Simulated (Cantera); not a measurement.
A perfectly stirred reactor is fed with C2H6 : O2 : N2 = 1 : 7.45 : 28 (molar parts), at 9.87 atm; it is adiabatic with a 475 K inlet, and is followed from long to short residence time, starting on the burning branch (τ in s: 0.049, 0.026, 0.014, 0.0072, 0.0038, 0.002, 0.0011, 0.00056, 0.0003, 0.00016, 8.3e-05, 4.4e-05).

Model: GRI-Mech 3.0 (53 species, 325 reactions), integrated in Cantera.

Problem. What does this change do: C2H6 1 to 1.5 parts?

Solution. 
```
quantity                                                                       before                                   after
------------------------------------------------  -----------------------------------  --------------------------------------
blow-out, bracketed by the residence times tried  burning at 1.10 ms, out at 0.560 ms  burning at 44.0 µs, the shortest tried
x(C2H6) at τ = 49.0 ms                                                        2.52e-6                                 2.70e-7
x(O2) at τ = 49.0 ms                                                            0.107                                  0.0581
x(OH) at τ = 49.0 ms                                                         0.000161                                 0.00107
x(HCN) at τ = 49.0 ms                                                        7.52e-10                                 2.50e-8
x(H2) at τ = 49.0 ms                                                          6.39e-6                                 6.41e-5
x(C2H6) at τ = 1.10 ms                                                        7.39e-5                                 7.03e-6
x(O2) at τ = 1.10 ms                                                            0.111                                  0.0589
x(OH) at τ = 1.10 ms                                                         0.000215                                 0.00204
x(HCN) at τ = 1.10 ms                                                         2.52e-9                                 6.33e-8
x(H2) at τ = 1.10 ms                                                         0.000155                                0.000323
```

Problem. What does this change do: pressure from 9.87 atm to 1.18 atm?

Solution. 
| quantity | before | after |
|---|---|---|
| blow-out, bracketed by the residence times tried | burning at 1.10 ms, out at 0.560 ms | burning at 0.560 ms, out at 0.300 ms |
| x(C2H6) at τ = 49.0 ms | 2.52e-6 | 3.87e-6 |
| x(O2) at τ = 49.0 ms | 0.107 | 0.107 |
| x(OH) at τ = 49.0 ms | 0.000161 | 0.000734 |
| x(HCN) at τ = 49.0 ms | 7.52e-10 | 1.45e-9 |
| x(H2) at τ = 49.0 ms | 6.39e-6 | 6.51e-5 |
| x(C2H6) at τ = 1.10 ms | 7.39e-5 | 6.02e-5 |
| x(O2) at τ = 1.10 ms | 0.111 | 0.110 |
| x(OH) at τ = 1.10 ms | 0.000215 | 0.00158 |
| x(HCN) at τ = 1.10 ms | 2.52e-9 | 7.16e-9 |
| x(H2) at τ = 1.10 ms | 0.000155 | 0.000664 |
